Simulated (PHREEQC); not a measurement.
PHREEQC input (ion-association model, wateq4f.dat):

```
SOLUTION_SPECIES
  PO4-3 + 3H+ = H3PO4  # constants of phreeqc.dat
    -log_k 21.721
    -delta_h -10.1 kJ
SOLUTION 1
  temp 25
  units mol/kgw
  pH 7 charge
  F 0.038
  Cs 0.01
  P 0.4
END
```

Output (species under 1e-12 mol/kgw left out):

```
Initial solution 1.

-----------------------------Solution composition------------------------------

	Elements           Molality       Moles

	Cs                1.000e-02   1.000e-02
	F                 3.800e-02   3.800e-02
	P                 4.000e-01   4.000e-01

----------------------------Description of solution----------------------------

                                       pH  =   1.344      Charge balance
                                       pe  =   4.000
                        Activity of water  =   0.992
                 Ionic strength (mol/kgw)  =   6.364e-02
                       Mass of water (kg)  =   1.000e+00
                 Total alkalinity (eq/kg)  =  -4.280e-01
                       Temperature (°C)  =  25.00
                  Electrical balance (eq)  =   4.827e-15
 Percent error, 100*(Cat-|An|)/(Cat+|An|)  =   0.00
                               Iterations  =  11
                                  Total H  = 1.122404e+02
                                  Total O  = 5.710622e+01

----------------------------Distribution of species----------------------------

                                               Log       Log       Log    mole V
   Species          Molality    Activity  Molality  Activity     Gamma  cm³/mol

   H+              5.364e-02   4.527e-02    -1.270    -1.344    -0.074      0.00
   H2O             5.551e+01   9.915e-01     1.744    -0.004     0.000     18.07
Cs            1.000e-02
   Cs+             1.000e-02   8.072e-03    -2.000    -2.093    -0.093     (0)
F             3.800e-02
   HF              3.188e-02   3.235e-02    -1.497    -1.490     0.006     (0)
   H2F2            2.687e-03   2.727e-03    -2.571    -2.564     0.006     (0)
   F-              5.995e-04   4.765e-04    -3.222    -3.322    -0.100     (0)
   HF2-            7.440e-05   5.914e-05    -4.128    -4.228    -0.100     (0)
P             4.000e-01
   H3PO4           3.370e-01   3.420e-01    -0.472    -0.466     0.006     (0)
   H2PO4-          6.297e-02   5.131e-02    -1.201    -1.290    -0.089     (0)
   HPO4-2          1.627e-07   7.038e-08    -6.789    -7.153    -0.364     (0)

------------------------------Saturation indices-------------------------------

  Phase               SI** log IAP   log K(298 K,   1 atm)

  H2(g)           -10.69    -13.84   -3.15  H2
  H2O(g)           -1.51     -0.00    1.51  H2O
  O2(g)           -61.82    -64.71   -2.89  O2

**For a gas, SI = log10(fugacity). Fugacity = pressure * phi / 1 atm.
  For ideal gases, phi = 1.
```

This is a speciation only: nothing precipitates in the calculation. Species that the database lacks are ignored. wateq4f.dat counts part of the HF as a dimer, H2F2, which phreeqc.dat doesn't know; its constant is uncertain. H3PO4, which wateq4f.dat lacks, is added to it with the constant of phreeqc.dat. Rows of some solids may be left out of the saturation table. The pe isn't typed and stays at its default of 4, so the indices of metals, sulfur and redox gases mean little.
